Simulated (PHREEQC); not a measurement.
Part of a PHREEQC output (ion-association model, wateq4f.dat) (species under 1e-09 mol/kgw left out):

```
Initial solution 1.

-----------------------------Solution composition------------------------------

	Elements           Molality       Moles

	C(4)              4.200e-04   4.200e-04
	F                 2.600e-03   2.600e-03
	Li                8.400e-04   8.400e-04
	Na                9.930e-02   9.930e-02
	S(6)              4.900e-02   4.900e-02
	Si                4.200e-05   4.200e-05

----------------------------Description of solution----------------------------

                                       pH  =   4.052      Charge balance
                                       pe  =   4.000
                        Activity of water  =   0.998
                 Ionic strength (mol/kgw)  =   1.361e-01
                       Mass of water (kg)  =   1.000e+00
                 Total alkalinity (eq/kg)  =  -4.600e-04
                       Total CO2 (mol/kg)  =   4.200e-04
                       Temperature (°C)  =  20.00
                  Electrical balance (eq)  =  -6.709e-16
 Percent error, 100*(Cat-|An|)/(Cat+|An|)  =  -0.00
                               Iterations  =   7
                                  Total H  = 1.110131e+02
                                  Total O  = 5.570323e+01

----------------------------Distribution of species----------------------------

                                               Log       Log       Log    mole V
   Species          Molality    Activity  Molality  Activity     Gamma  cm³/mol

   H+              1.091e-04   8.878e-05    -3.962    -4.052    -0.089      0.00
   H2O             5.551e+01   9.975e-01     1.744    -0.001     0.000     18.05
C(4)          4.200e-04
   CO2             4.173e-04   4.306e-04    -3.380    -3.366     0.014     (0)
   HCO3-           2.604e-06   2.008e-06    -5.584    -5.697    -0.113     (0)
   NaHCO3          7.785e-08   8.033e-08    -7.109    -7.095     0.014     (0)
F             2.600e-03
   F-              2.322e-03   1.717e-03    -2.634    -2.765    -0.131     (0)
   HF              2.027e-04   2.092e-04    -3.693    -3.680     0.014     (0)
   NaF             6.812e-05   7.029e-05    -4.167    -4.153     0.014     (0)
   HF2-            1.787e-06   1.322e-06    -5.748    -5.879    -0.131     (0)
   SiF6-2          4.861e-07   1.666e-07    -6.313    -6.778    -0.465     (0)
   H2F2            1.320e-07   1.362e-07    -6.879    -6.866     0.014     (0)
Li            8.400e-04
   Li+             7.896e-04   6.156e-04    -3.103    -3.211    -0.108     (0)
   LiSO4-          5.037e-05   3.854e-05    -4.298    -4.414    -0.116     (0)
Na            9.930e-02
   Na+             9.281e-02   7.113e-02    -1.032    -1.148    -0.116     (0)
   NaSO4-          6.420e-03   4.950e-03    -2.192    -2.305    -0.113     (0)
   NaF             6.812e-05   7.029e-05    -4.167    -4.153     0.014     (0)
   NaHCO3          7.785e-08   8.033e-08    -7.109    -7.095     0.014     (0)
S(6)          4.900e-02
   SO4-2           4.238e-02   1.434e-02    -1.373    -1.843    -0.471     (0)
   NaSO4-          6.420e-03   4.950e-03    -2.192    -2.305    -0.113     (0)
   HSO4-           1.469e-04   1.112e-04    -3.833    -3.954    -0.121     (0)
   LiSO4-          5.037e-05   3.854e-05    -4.298    -4.414    -0.116     (0)
Si            4.200e-05
   H4SiO4          4.151e-05   4.284e-05    -4.382    -4.368     0.014     (0)
   SiF6-2          4.861e-07   1.666e-07    -6.313    -6.778    -0.465     (0)

------------------------------Saturation indices-------------------------------

  Phase               SI** log IAP   log K(293 K,   1 atm)

  Chalcedony       -0.76     -4.37   -3.61  SiO2
  CO2(g)           -1.96     -3.37   -1.41  CO2
  Cristobalite     -0.71     -4.37   -3.66  SiO2
  H2(g)           -16.10    -19.23   -3.13  H2
  H2O(g)           -1.64     -0.00    1.64  H2O
  Mirabilite       -2.80     -4.15   -1.35  Na2SO4:10H2O
  Nahcolite        -6.25     -6.85   -0.59  NaHCO3
  Natron          -12.82    -14.33   -1.51  Na2CO3:10H2O
  O2(g)           -52.71    -55.56   -2.85  O2
  Quartz           -0.31     -4.37   -4.06  SiO2
  Silicagel        -1.29     -4.37   -3.07  SiO2
  SiO2(a)          -1.61     -4.37   -2.75  SiO2
  Thenardite       -3.97     -4.14   -0.17  Na2SO4
  Thermonatrite   -14.48    -14.32    0.16  Na2CO3:H2O
  Trona           -20.59    -21.16   -0.57  NaHCO3:Na2CO3:2H2O

**For a gas, SI = log10(fugacity). Fugacity = pressure * phi / 1 atm.
  For ideal gases, phi = 1.
```

Question: What share of the Na does its main species hold, and what mean charge does dissolved Na carry?

Answer: Na+ holds 93 % of the Na; over all its species the charge per Na is 0.87.

This is a speciation only: nothing precipitates in the calculation. SiF6-2 is the database's only silicon fluoride. Rows of some solids may be left out of the saturation table. The pe isn't typed and stays at its default of 4, so the indices of metals, sulfur and redox gases mean little.
